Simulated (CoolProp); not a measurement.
The fluid at 298.15 K and 1.72 MPa flows at 0.41 m/s in a round tube of 25 mm bore and 1.5 µm roughness, fully developed (64/Re and Nu = 3.66 if laminar; Colebrook and Gnielinski if turbulent). The same conditions are run with several fluids, on thermodynamics alone (safety and materials aside).

Values from CoolProp's reference Helmholtz-energy equation of state of each fluid (propylene: Lemmon 2013; R227EA: Lemmon 2016; R1234ze(E): Thol 2016; n-decane: Lemmon 2006; R124: de Vries 1995).

Question: Rank propylene, R227EA, R1234ze(E), n-decane, R124 by Reynolds number, highest first.

Answer: R1234ze(E) (62200), R227EA (57900), R124 (54700), propylene (54200), n-decane (8630)

```
fluid       Darcy friction factor  pressure drop (Pa/m)  heat-transfer coefficient (W/(m² K))  mass flow (kg/h)
----------  ---------------------  --------------------  ------------------------------------  ----------------
propylene                  0.0207                  35.4                                   954               368
R227EA                     0.0205                  96.1                                   772              1010
R1234ze(E)                 0.0202                  79.2                                   888               847
n-decane                   0.0322                  78.8                                   466               527
R124                       0.0207                  94.8                                   799               987
```

Transport values come from each fluid's own correlations; those of propylene, R227EA, R1234ze(E), R124 are estimates that may be off by 10 % or more.
